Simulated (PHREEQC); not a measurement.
PHREEQC input (ion-association model, phreeqc.dat):

```
SOLUTION 1
  temp 10
  units mmol/kgw
  pH 7 charge
END
USE solution 1
INCREMENTAL_REACTIONS true
KINETICS 1
  Quartz
    -formula SiO2
    -m0 0.13
    -parms 0.34 1
  -steps 70000 41000 65000 103000 163000 258000 410000 650000 1.03e+06 1.63e+06 2.58e+06 4.1e+06 6.5e+06 1.03e+07 1.63e+07 2.58e+07
  -cvode true
EQUILIBRIUM_PHASES 1
  CO2(g) -0.5 10
  O2(g) -0.68 10
SELECTED_OUTPUT 1
  -reset false
  -pH true
  -pe true
  -ionic_strength true
  -water true
  -kinetic_reactants Quartz
  -totals C Si C(-4) C(4)
  -molalities H+ H4SiO4 CO3-2 OH- O2 HCO3- CO2 (CO2)2 H3SiO4- H2SiO4-2
  -saturation_indices Quartz SiO2(a)
PRINT
  -reset false
END
```

Selected output (columns that matter, 16 of 16 rows; time (s) added in front):

```
time (s)	Si	m_H4SiO4	si_Quartz	si_SiO2(a)	dk_Quartz
70000	9.1894e-12	9.1894e-12	-6.8235	-8.1948	-9.1894e-12
111000	1.4572e-11	1.4572e-11	-6.6232	-7.9946	-5.3824e-12
176000	2.3105e-11	2.3105e-11	-6.423	-7.7944	-8.533e-12
279000	3.6626e-11	3.6626e-11	-6.223	-7.5943	-1.3521e-11
442000	5.8024e-11	5.8024e-11	-6.0231	-7.3945	-2.1398e-11
700000	9.1894e-11	9.1894e-11	-5.8235	-7.1948	-3.3869e-11
1.11e+06	1.4572e-10	1.4572e-10	-5.6232	-6.9946	-5.3823e-11
1.76e+06	2.3105e-10	2.3105e-10	-5.423	-6.7944	-8.533e-11
2.79e+06	3.6626e-10	3.6626e-10	-5.223	-6.5943	-1.3521e-10
4.42e+06	5.8024e-10	5.8024e-10	-5.0231	-6.3945	-2.1398e-10
7e+06	9.1893e-10	9.1893e-10	-4.8235	-6.1948	-3.3869e-10
1.11e+07	1.4572e-09	1.4572e-09	-4.6232	-5.9946	-5.3822e-10
1.76e+07	2.3104e-09	2.3104e-09	-4.4231	-5.7944	-8.5326e-10
2.79e+07	3.6625e-09	3.6625e-09	-4.223	-5.5943	-1.3521e-09
4.42e+07	5.8021e-09	5.8021e-09	-4.0232	-5.3945	-2.1396e-09
7e+07	9.1885e-09	9.1885e-09	-3.8235	-5.1948	-3.3864e-09
```

At this temperature some constants are extrapolated from 25 °C, and those without enthalpy data are left unchanged.
